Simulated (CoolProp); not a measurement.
A simple Rankine cycle with isopentane: condensing at 317.15 K, boiler at 1.15 MPa, turbine inlet 499 K, turbine efficiency 0.85, pump efficiency 0.8, no recuperator. Each further row changes one setting.

The numbers come from the reference Helmholtz-energy equation of state, Lemmon 2006 in CoolProp. It is a short technical equation, of lower accuracy than the large ones.

| case | thermal efficiency (%) | net work (kJ/kg) | heat in (kJ/kg) | turbine exit temperature (K) | volume ratio over the turbine |
|---|---|---|---|---|---|
| as stated | 11.6 | 82.2 | 708 | 458.3 | 6.68 |
| condensing temperature 309.15 K | 12.8 | 93.1 | 727 | 453.4 | 8.54 |
| boiler pressure 0.805 MPa | 9.6 | 68.7 | 715 | 466.7 | 4.61 |
| turbine efficiency 0.75 | 10.2 | 72.3 | 708 | 462.5 | 6.74 |
